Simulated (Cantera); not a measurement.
Charge: 1 mol CHF3, 0.011 mol CH4, 0.024 mol Si, held at 3423 K and 1.00 bar.

Method: chemical equilibrium by Gibbs-energy minimisation in Cantera with the NASA 1993 tables (ideal gas, pure condensed phases). Candidate condensed phases: C, C6H6, C7H8, C8H18, Si, SiC; 113 gas species. The tables' values for SiF3, SiF2 are old estimates; treat these amounts as uncertain. Gases not in the tables: C2F6 and larger saturated fluorocarbons. Equilibrium is a limit: real reactors are often held back by kinetics, nucleation or transport.

Base state: HF 0.390, F 0.361, CF2 0.126, CF 0.0893, C3 0.0159, SiF4 0.00678, H 0.00319, SiF3 0.00217 (mole fractions); condensed: C(graphite).

Task: What changes in the equilibrium state with this change: pressure from 1.00 bar to 12.0 Pa?

Result: 
| species | before | after |
|---|---|---|
| F | 0.361 | 0.590 |
| H | 0.00319 | 0.203 |
| C | 0.00172 | 0.193 |
| HF | 0.390 | 0.00485 |
| CF2 | 0.126 | 5.43e-7 |
| C3 | 0.0159 | 0.000325 |
| CF | 0.0893 | 0.00197 |
| Si | 2.87e-9 | 0.00465 |
| SiF4 | 0.00678 | <1e-9 |
| CF3 | 0.00112 | <1e-9 |
| C(graphite), mol | 0.280 | 0 |
The tables' values for SiF are old estimates; treat these amounts as uncertain.
